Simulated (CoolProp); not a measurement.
The fluid at 298.15 K and 7.94 MPa (liquid) is heated at constant pressure to 373.3 K. The same conditions are run with several fluids, on thermodynamics alone (safety and materials aside).

Model: reference Helmholtz-energy equation of state of each fluid (R123: Younglove 1994; R245ca: Zhou 2016; R1233zd(E): Akasaka 2022; hydrogen sulfide: Lemmon 2006; 1-butene: Lemmon 2005), in CoolProp.

### Question
Rank R123, R245ca, R1233zd(E), hydrogen sulfide, 1-butene by heat (kJ/kg), highest first.

### Answer
hydrogen sulfide (395), 1-butene (184), R245ca (107), R1233zd(E) (92.9), R123 (78.6)

```csv
fluid,final phase,final density (kg/m³)
R123,liquid,1290
R245ca,liquid,1210
R1233zd(E),liquid,1100
hydrogen sulfide,gas,156
1-butene,liquid,505
```
